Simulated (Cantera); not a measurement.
Input: 1 mol SiC, 0.023 mol CO2, 97 mol N2, equilibrated at 1300 °C and 1 atm.

Method: chemical equilibrium by Gibbs-energy minimisation in Cantera with the NASA 1993 tables (ideal gas, pure condensed phases). Candidate condensed phases: C, Si, SiC, SiO2, Si2N2O, Si3N4; 34 gas species. Mutual solubility and eutectic melting of coexisting phases are not modelled. The numbers say what is thermodynamically allowed, not how fast it happens.

Base state: N2 1.000, CO 0.000297 (mole fractions); condensed: C(graphite) + Si2N2O(s) + Si3N4(s).

Task: What changes in the equilibrium state with this change: temperature from 1300 °C to 1652 °C?

Result: 
```tsv
species	before	after
N2	1.000	1.000
CO	0.000297	0.000429
SiO	2.63e-7	4.47e-5
C(graphite), mol	0.994	0
Si2N2O(s), mol	0.0174	0
Si3N4(s), mol	0.322	0.00466
SiC(s), mol	0	0.981
```
